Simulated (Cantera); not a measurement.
Cantera run, input and output.

```python
import numpy as np
import cantera as ct

gas = ct.Solution("gri30.yaml")
gas.TPX = 425, 120000, {'C2H4': 1, 'O2': 3.3, 'N2': 12.4}
inlet = ct.Reservoir(gas, clone=True)
gas.equilibrate("HP")  # start burning
reactor = ct.IdealGasConstPressureReactor(gas, energy="on", clone=False)
exhaust = ct.Reservoir(gas, clone=True)
tau = [0.059, 0.024, 0.01, 0.0041, 0.0017, 0.00069, 0.00028, 0.00012, 4.8e-05][0]
for a, b in ((inlet, reactor), (reactor, exhaust)):
    ct.MassFlowController(a, b, mdot=lambda t: reactor.mass / tau)
net = ct.ReactorNet([reactor])
show = ['C2H4', 'O2', 'CO2', 'C2H6', 'H2O']

rows = []
print(f"{'tau/s':>10s}{'T/K':>9s}" + "".join(f"{s:>11s}" for s in show))
for tau in [0.059, 0.024, 0.01, 0.0041, 0.0017, 0.00069, 0.00028, 0.00012, 4.8e-05]:
    net.initial_time = 0.0
    net.advance(30 * tau)
    before = gas.X
    net.advance(40 * tau)
    drift = np.max(np.abs(gas.X - before) / (gas.X + 1e-9))
    rows.append([gas.T, *gas[show].X, drift])
    print(f"{tau:10.3e}{gas.T:9.1f}" + "".join(f"{x:11.3e}" for x in gas[show].X))
```

Output:

```
     tau/s      T/K       C2H4         O2        CO2       C2H6        H2O
 5.900e-02   2355.3  1.227e-06  2.213e-02  1.055e-01  2.004e-13  1.129e-01
 2.400e-02   2340.2  2.735e-06  2.339e-02  1.038e-01  5.846e-13  1.121e-01
 1.000e-02   2309.4  5.592e-06  2.521e-02  1.006e-01  1.802e-12  1.107e-01
 4.100e-03   2257.4  1.088e-05  2.772e-02  9.576e-02  5.884e-12  1.083e-01
 1.700e-03   2188.3  2.062e-05  3.064e-02  8.991e-02  1.926e-11  1.051e-01
 6.900e-04   2105.6  4.091e-05  3.384e-02  8.360e-02  7.052e-11  1.013e-01
 2.800e-04   2016.5  8.704e-05  3.737e-02  7.709e-02  3.086e-10  9.746e-02
 1.200e-04   1929.5  1.959e-04  4.172e-02  6.975e-02  1.581e-09  9.432e-02
 4.800e-05   1819.9  5.918e-04  5.059e-02  5.644e-02  1.673e-08  9.173e-02
```

Cantera simulation using GRI-Mech 3.0 (53 species, 325 reactions); the numbers are that mechanism's predictions, not measurements. GRI-Mech 3.0 was tuned for natural gas; its chemistry of ethylene as a main component is partial and can be far from experiment.
